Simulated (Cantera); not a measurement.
Cantera run, input and output.

```python
import numpy as np
import cantera as ct

gas = ct.Solution("gri30.yaml")
gas.TPX = 675, 1000000, {'C2H4': 1, 'O2': 2.5, 'N2': 9.4}
flame = ct.FreeFlame(gas, width=0.008)
flame.set_refine_criteria(ratio=3, slope=0.08, curve=0.16)
flame.transport_model = "mixture-averaged"
flame.solve(loglevel=0, auto=True)
z, T = flame.grid, flame.T
thick = (T[-1] - T[0]) / np.gradient(T, z).max()
show = ['C2H4', 'O2', 'CH2', 'OH', 'NO', 'C2H']
print(f"laminar burning velocity  {flame.velocity[0] * 100:.3f} cm/s")
print(f"burnt temperature         {T[-1]:.1f} K")
print(f"thermal thickness         {thick * 1e3:.4f} mm")
print(f"grid points               {len(z)}")
z0 = z[flame.heat_release_rate.argmax()]
print(f"{'z/mm':>9s}{'T/K':>9s}{'u/(m/s)':>9s}" + "".join(f"{s:>11s}" for s in show))
rows = []
for k in (-3, -2, -1.5, -1, -0.5, -0.25, 0, 0.25, 0.5, 1, 2, 4, 8):
    zz = z0 + k * thick
    rows.append([k * thick, np.interp(zz, z, T), np.interp(zz, z, flame.velocity),
                 *(np.interp(zz, z, flame.X[gas.species_index(s)]) for s in show)])
    print(f"{rows[-1][0] * 1e3:9.3f}{rows[-1][1]:9.1f}{rows[-1][2]:9.3f}" + "".join(f"{x:11.3e}" for x in rows[-1][3:]))
```

Result:

```
laminar burning velocity  232.440 cm/s
burnt temperature         2634.3 K
thermal thickness         0.0264 mm
grid points               156
     z/mm      T/K  u/(m/s)       C2H4         O2        CH2         OH         NO        C2H
   -0.079    675.1    2.326  7.747e-02  1.937e-01  1.530e-17  5.235e-11  1.058e-10  6.897e-22
   -0.053    675.6    2.330  7.738e-02  1.934e-01  1.854e-15  1.582e-09  8.439e-10  9.342e-20
   -0.040    677.5    2.340  7.722e-02  1.929e-01  8.940e-14  2.000e-08  3.686e-09  5.781e-18
   -0.026    695.6    2.413  7.647e-02  1.907e-01  2.639e-11  6.665e-07  3.587e-08  2.795e-15
   -0.013    922.5    3.252  6.687e-02  1.694e-01  2.104e-07  5.948e-05  8.780e-07  1.185e-10
   -0.007   1335.1    4.796  4.399e-02  1.298e-01  1.146e-05  5.242e-04  4.149e-06  1.087e-07
    0.000   1791.3    6.569  1.537e-02  8.158e-02  8.027e-05  1.785e-03  1.230e-05  5.211e-06
    0.007   2093.2    7.757  2.253e-03  4.652e-02  1.429e-04  4.245e-03  2.861e-05  1.808e-05
    0.013   2237.8    8.296  1.434e-04  2.727e-02  6.357e-05  7.109e-03  5.050e-05  8.712e-06
    0.026   2338.3    8.607  2.035e-07  1.360e-02  1.356e-06  9.649e-03  8.271e-05  1.373e-07
    0.053   2430.9    8.873  4.502e-12  7.840e-03  8.608e-10  9.337e-03  1.108e-04  4.912e-11
    0.105   2516.8    9.132  5.661e-18  4.805e-03  2.558e-13  7.743e-03  1.429e-04  6.316e-16
    0.211   2581.0    9.325  1.994e-20  2.717e-03  1.384e-13  5.911e-03  1.838e-04  3.863e-18
```

Computed with Cantera and GRI-Mech 3.0 (53 species, 325 reactions). GRI-Mech 3.0 was tuned for natural gas; its chemistry of ethylene as a main component is partial and can be far from experiment. Burning velocities carry a grid error of a few per cent, more on coarse grids.
